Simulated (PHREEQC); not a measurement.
PHREEQC input (ion-association model, phreeqc.dat):

```
SOLUTION 1
  temp 25
  units mg/kgw
  pH 1.99
  pe 12.8
  Na 6.24
  K 17.2
  Ca 93.9
  Mg 21.7
  Cl 41.7
  S(6) 1270 as SO4
  N(5) 2.76 as NO3
  Zn 3.2
END
```

Output (species under 1e-08 mol/kgw left out):

```
Initial solution 1.

-----------------------------Solution composition------------------------------

	Elements           Molality       Moles

	Ca                2.343e-03   2.343e-03
	Cl                1.176e-03   1.176e-03
	K                 4.399e-04   4.399e-04
	Mg                8.926e-04   8.926e-04
	N(5)              4.451e-05   4.451e-05
	Na                2.714e-04   2.714e-04
	S(6)              1.322e-02   1.322e-02
	Zn                4.895e-05   4.895e-05

----------------------------Description of solution----------------------------

                                       pH  =   1.990
                                       pe  =  12.800
    Specific Conductance (µS/cm,  25°C)  = 5166
                        Density (g/cm³)  =   0.99822
                               Volume (L)  =   1.00326
                        Activity of water  =   1.000
                 Ionic strength (mol/kgw)  =   2.874e-02
                       Mass of water (kg)  =   1.000e+00
                 Total alkalinity (eq/kg)  =  -1.642e-02
                       Temperature (°C)  =  25.00
                  Electrical balance (eq)  =  -3.958e-03
 Percent error, 100*(Cat-|An|)/(Cat+|An|)  = -10.44
                               Iterations  =   5
                                  Total H  = 1.110289e+02
                                  Total O  = 5.555923e+01

----------------------------Distribution of species----------------------------

                                               Log       Log       Log    mole V
   Species          Molality    Activity  Molality  Activity     Gamma  cm³/mol

   H+              1.168e-02   1.023e-02    -1.932    -1.990    -0.058      0.00
   H2O             5.551e+01   9.995e-01     1.744    -0.000     0.000     18.07
Ca            2.343e-03
   Ca+2            1.655e-03   8.977e-04    -2.781    -3.047    -0.266    -17.74
   CaSO4           6.367e-04   6.410e-04    -3.196    -3.193     0.003      7.50
   CaHSO4+         5.060e-05   4.311e-05    -4.296    -4.365    -0.070     (0)
Cl            1.176e-03
   Cl-             1.176e-03   9.978e-04    -2.930    -3.001    -0.071     18.20
   ZnCl+           5.408e-08   4.595e-08    -7.267    -7.338    -0.071    -13.90
K             4.399e-04
   K+              4.280e-04   3.626e-04    -3.369    -3.441    -0.072      9.13
   KSO4-           1.192e-05   1.023e-05    -4.924    -4.990    -0.066     34.23
Mg            8.926e-04
   Mg+2            5.892e-04   3.245e-04    -3.230    -3.489    -0.259    -21.44
   MgSO4           3.034e-04   3.054e-04    -3.518    -3.515     0.003      5.84
N(5)          4.451e-05
   NO3-            4.451e-05   3.753e-05    -4.352    -4.426    -0.074     29.62
Na            2.714e-04
   Na+             2.661e-04   2.275e-04    -3.575    -3.643    -0.068     -1.28
   NaSO4-          5.335e-06   4.578e-06    -5.273    -5.339    -0.066     14.95
S(6)          1.322e-02
   SO4-2           7.506e-03   4.015e-03    -2.125    -2.396    -0.272     15.03
   HSO4-           4.688e-03   3.995e-03    -2.329    -2.399    -0.070     40.40
   CaSO4           6.367e-04   6.410e-04    -3.196    -3.193     0.003      7.50
   MgSO4           3.034e-04   3.054e-04    -3.518    -3.515     0.003      5.84
   CaHSO4+         5.060e-05   4.311e-05    -4.296    -4.365    -0.070     (0)
   ZnSO4           1.600e-05   1.611e-05    -4.796    -4.793     0.003     21.71
   KSO4-           1.192e-05   1.023e-05    -4.924    -4.990    -0.066     34.23
   NaSO4-          5.335e-06   4.578e-06    -5.273    -5.339    -0.066     14.95
   Zn(SO4)2-2      9.973e-07   5.256e-07    -6.001    -6.279    -0.278    -12.41
Zn            4.895e-05
   Zn+2            3.190e-05   1.711e-05    -4.496    -4.767    -0.271    -24.97
   ZnSO4           1.600e-05   1.611e-05    -4.796    -4.793     0.003     21.71
   Zn(SO4)2-2      9.973e-07   5.256e-07    -6.001    -6.279    -0.278    -12.41
   ZnCl+           5.408e-08   4.595e-08    -7.267    -7.338    -0.071    -13.90

------------------------------Saturation indices-------------------------------

  Phase               SI** log IAP   log K(298 K,   1 atm)

  Gypsum           -0.86     -5.44   -4.58  CaSO4:2H2O
  H2(g)           -29.63    -32.73   -3.10  H2
  H2O(g)           -1.50     -0.00    1.50  H2O
  Halite           -8.21     -6.64    1.57  NaCl
  O2(g)           -24.03    -26.92   -2.89  O2
  Sylvite          -7.34     -6.44    0.90  KCl
  Zn(OH)2(e)      -12.29     -0.79   11.50  Zn(OH)2

**For a gas, SI = log10(fugacity). Fugacity = pressure * phi / 1 atm.
  For ideal gases, phi = 1.
```

This is a speciation only: nothing precipitates in the calculation. Rows of some solids may be left out of the saturation table.
